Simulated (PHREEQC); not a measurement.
PHREEQC input (ion-association model, wateq4f.dat):

```
SOLUTION 1
  temp 25
  units mg/L
  pH 2.59
  pe 9
  Na 216
  K 691
  Ca 242
  Mg 121
  Cl 243
  S(6) 2430 as SO4
  Fe(3) 49.4
END
```

Output:

```
Initial solution 1.

-----------------------------Solution composition------------------------------

	Elements           Molality       Moles

	Ca                6.062e-03   6.062e-03
	Cl                6.882e-03   6.882e-03
	Fe(3)             8.881e-04   8.881e-04
	K                 1.774e-02   1.774e-02
	Mg                4.997e-03   4.997e-03
	Na                9.433e-03   9.433e-03
	S(6)              2.540e-02   2.540e-02

----------------------------Description of solution----------------------------

                                       pH  =   2.590
                                       pe  =   9.000
                        Activity of water  =   0.999
                 Ionic strength (mol/kgw)  =   6.700e-02
                       Mass of water (kg)  =   1.000e+00
                 Total alkalinity (eq/kg)  =  -7.036e-03
                       Temperature (°C)  =  25.00
                  Electrical balance (eq)  =  -4.580e-04
 Percent error, 100*(Cat-|An|)/(Cat+|An|)  =  -0.53
                               Iterations  =   8
                                  Total H  = 1.110178e+02
                                  Total O  = 5.560785e+01

----------------------------Distribution of species----------------------------

                                               Log       Log       Log    mole V
   Species          Molality    Activity  Molality  Activity     Gamma  cm³/mol

   H+              3.053e-03   2.570e-03    -2.515    -2.590    -0.075      0.00
   OH-             4.917e-12   3.890e-12   -11.308   -11.410    -0.102     (0)
   H2O             5.551e+01   9.988e-01     1.744    -0.001     0.000     18.07
Ca            6.062e-03
   Ca+2            3.745e-03   1.637e-03    -2.427    -2.786    -0.359     (0)
   CaSO4           2.274e-03   2.310e-03    -2.643    -2.636     0.007     (0)
   CaHSO4+         4.325e-05   3.478e-05    -4.364    -4.459    -0.095     (0)
   CaOH+           1.291e-13   1.055e-13   -12.889   -12.977    -0.087     (0)
Cl            6.882e-03
   Cl-             6.879e-03   5.455e-03    -2.162    -2.263    -0.101     (0)
   FeCl+2          2.777e-06   1.183e-06    -5.556    -5.927    -0.371     (0)
   FeCl2+          3.584e-08   2.883e-08    -7.446    -7.540    -0.095     (0)
   FeCl3           1.548e-11   1.572e-11   -10.810   -10.803     0.007     (0)
Fe(3)         8.881e-04
   FeSO4+          6.894e-04   5.570e-04    -3.162    -3.254    -0.093     (0)
   Fe(SO4)2-       1.072e-04   8.619e-05    -3.970    -4.065    -0.095     (0)
   FeOH+2          4.229e-05   1.802e-05    -4.374    -4.744    -0.371     (0)
   Fe+3            3.383e-05   7.182e-06    -4.471    -5.144    -0.673     (0)
   FeHSO4+2        9.164e-06   3.834e-06    -5.038    -5.416    -0.378     (0)
   Fe(OH)2+        2.856e-06   2.319e-06    -5.544    -5.635    -0.090     (0)
   FeCl+2          2.777e-06   1.183e-06    -5.556    -5.927    -0.371     (0)
   Fe2(OH)2+4      2.853e-07   8.738e-09    -6.545    -8.059    -1.514     (0)
   FeCl2+          3.584e-08   2.883e-08    -7.446    -7.540    -0.095     (0)
   Fe3(OH)4+5      9.820e-10   4.233e-12    -9.008   -11.373    -2.365     (0)
   Fe(OH)3         1.143e-10   1.161e-10    -9.942    -9.935     0.007     (0)
   FeCl3           1.548e-11   1.572e-11   -10.810   -10.803     0.007     (0)
   Fe(OH)4-        5.066e-17   4.113e-17   -16.295   -16.386    -0.090     (0)
H(0)          9.211e-27
   H2              4.606e-27   4.677e-27   -26.337   -26.330     0.007     (0)
K             1.774e-02
   K+              1.692e-02   1.342e-02    -1.772    -1.872    -0.101     (0)
   KSO4-           8.214e-04   6.669e-04    -3.085    -3.176    -0.090     (0)
Mg            4.997e-03
   Mg+2            2.879e-03   1.297e-03    -2.541    -2.887    -0.346     (0)
   MgSO4           2.118e-03   2.150e-03    -2.674    -2.667     0.007     (0)
   MgOH+           2.225e-12   1.830e-12   -11.653   -11.738    -0.085     (0)
Na            9.433e-03
   Na+             9.112e-03   7.348e-03    -2.040    -2.134    -0.093     (0)
   NaSO4-          3.208e-04   2.605e-04    -3.494    -3.584    -0.090     (0)
O(0)          3.744e-40
   O2              1.872e-40   1.901e-40   -39.728   -39.721     0.007     (0)
S(6)          2.540e-02
   SO4-2           1.670e-02   7.073e-03    -1.777    -2.150    -0.373     (0)
   CaSO4           2.274e-03   2.310e-03    -2.643    -2.636     0.007     (0)
   HSO4-           2.202e-03   1.768e-03    -2.657    -2.753    -0.095     (0)
   MgSO4           2.118e-03   2.150e-03    -2.674    -2.667     0.007     (0)
   KSO4-           8.214e-04   6.669e-04    -3.085    -3.176    -0.090     (0)
   FeSO4+          6.894e-04   5.570e-04    -3.162    -3.254    -0.093     (0)
   NaSO4-          3.208e-04   2.605e-04    -3.494    -3.584    -0.090     (0)
   Fe(SO4)2-       1.072e-04   8.619e-05    -3.970    -4.065    -0.095     (0)
   CaHSO4+         4.325e-05   3.478e-05    -4.364    -4.459    -0.095     (0)
   FeHSO4+2        9.164e-06   3.834e-06    -5.038    -5.416    -0.378     (0)

------------------------------Saturation indices-------------------------------

  Phase               SI** log IAP   log K(298 K,   1 atm)

  Brucite         -14.55      2.29   16.84  Mg(OH)2
  Epsomite         -2.90     -5.04   -2.14  MgSO4:7H2O
  Fe(OH)2.7Cl.3     4.21      1.17   -3.04  Fe(OH)2.7Cl0.3
  Fe(OH)3(a)       -2.27      2.62    4.89  Fe(OH)3
  Goethite          3.63      2.63   -1.00  FeOOH
  Gypsum           -0.36     -4.94   -4.58  CaSO4:2H2O
  H2(g)           -23.18    -26.33   -3.15  H2
  H2O(g)           -1.51     -0.00    1.51  H2O
  Halite           -5.98     -4.40    1.58  NaCl
  Hematite          9.26      5.25   -4.01  Fe2O3
  Jarosite(ss)      3.61     -6.22   -9.83  (K0.77Na0.03H0.2)Fe3(SO4)2(OH)6
  Jarosite-K        3.14     -6.07   -9.21  KFe3(SO4)2(OH)6
  Jarosite-Na      -1.05     -6.33   -5.28  NaFe3(SO4)2(OH)6
  JarositeH        -1.40     -6.79   -5.39  (H3O)Fe3(SO4)2(OH)6
  Maghemite        -1.14      5.25    6.39  Fe2O3
  Mirabilite       -5.31     -6.42   -1.11  Na2SO4:10H2O
  O2(g)           -36.83    -39.72   -2.89  O2
  Portlandite     -20.41      2.39   22.80  Ca(OH)2
  Thenardite       -6.24     -6.42   -0.18  Na2SO4

**For a gas, SI = log10(fugacity). Fugacity = pressure * phi / 1 atm.
  For ideal gases, phi = 1.
```

This is a speciation only: nothing precipitates in the calculation. Examples of supersaturated solids here: Jarosite-K, Hematite (slow to form). Others may be too. Rows of some solids may be left out of the saturation table.
